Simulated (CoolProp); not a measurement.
The fluid at 298.15 K and 3.73 MPa (liquid) is heated at constant pressure to 409.7 K. The same conditions are run with several fluids, on thermodynamics alone (safety and materials aside).

Computed with CoolProp (reference Helmholtz-energy equation of state of each fluid (R1123: Akasaka 2020; ethylbenzene: Zhou 2012; R1234ze(E): Thol 2016; R507A: Lemmon 2003; isopentane: Lemmon 2006)). Blends and air are pseudo-pure fits.

```
fluid         heat (kJ/kg)    final phase  final density (kg/m³)
------------  ------------  -------------  ---------------------
R1123                    ?            gas                    105
ethylbenzene           216         liquid                    766
R1234ze(E)             242  supercritical                      ?
R507A                    ?  supercritical                      ?
isopentane             288         liquid                    486
```

Task: Complete the blanks.

Result: 
- R1123, heat (kJ/kg): 253
- R1234ze(E), final density (kg/m³): 192
- R507A, heat (kJ/kg): 239
- R507A, final density (kg/m³): 137
